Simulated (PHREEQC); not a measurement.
PHREEQC input (ion-association model, phreeqc.dat):

```
SOLUTION 1
  temp 25
  units mol/kgw
  pH 7 charge
  Li 0.0061
  Si 4e-08
END
```

Output (species under 1e-12 mol/kgw left out):

```
Initial solution 1.

-----------------------------Solution composition------------------------------

	Elements           Molality       Moles

	Li                6.100e-03   6.100e-03
	Si                4.000e-08   4.000e-08

----------------------------Description of solution----------------------------

                                       pH  =  11.744      Charge balance
                                       pe  =   4.000
    Specific Conductance (µS/cm,  25°C)  = 1363
                        Density (g/cm³)  =   0.99722
                               Volume (L)  =   1.00293
                        Activity of water  =   1.000
                 Ionic strength (mol/kgw)  =   6.100e-03
                       Mass of water (kg)  =   1.000e+00
                 Total alkalinity (eq/kg)  =   6.100e-03
                       Temperature (°C)  =  25.00
                  Electrical balance (eq)  =  -5.204e-18
 Percent error, 100*(Cat-|An|)/(Cat+|An|)  =  -0.00
                               Iterations  =  10
                                  Total H  = 1.110185e+02
                                  Total O  = 5.551232e+01

----------------------------Distribution of species----------------------------

                                               Log       Log       Log    mole V
   Species          Molality    Activity  Molality  Activity     Gamma  cm³/mol

   OH-             6.100e-03   5.608e-03    -2.215    -2.251    -0.037     -4.06
   H+              1.944e-12   1.805e-12   -11.711   -11.744    -0.032      0.00
   H2O             5.551e+01   9.998e-01     1.744    -0.000     0.000     18.07
Li            6.100e-03
   Li+             6.100e-03   5.634e-03    -2.215    -2.249    -0.035     -1.37
Si            4.000e-08
   H3SiO4-         3.777e-08   3.475e-08    -7.423    -7.459    -0.036     28.02
   H2SiO4-2        1.808e-09   1.310e-09    -8.743    -8.883    -0.140     (0)
   H4SiO4          4.247e-10   4.253e-10    -9.372    -9.371     0.001     52.08

------------------------------Saturation indices-------------------------------

  Phase               SI** log IAP   log K(298 K,   1 atm)

  Chalcedony       -5.82     -9.37   -3.55  SiO2
  H2(g)           -31.54    -34.64   -3.10  H2
  H2O(g)           -1.50     -0.00    1.50  H2O
  O2(g)           -20.21    -23.11   -2.89  O2
  Quartz           -5.39     -9.37   -3.98  SiO2
  SiO2(a)          -6.66     -9.37   -2.71  SiO2

**For a gas, SI = log10(fugacity). Fugacity = pressure * phi / 1 atm.
  For ideal gases, phi = 1.
```

Precipitation was switched off in this run. Rows of some solids may be left out of the saturation table. The pe isn't typed and stays at its default of 4, so the indices of metals, sulfur and redox gases mean little.
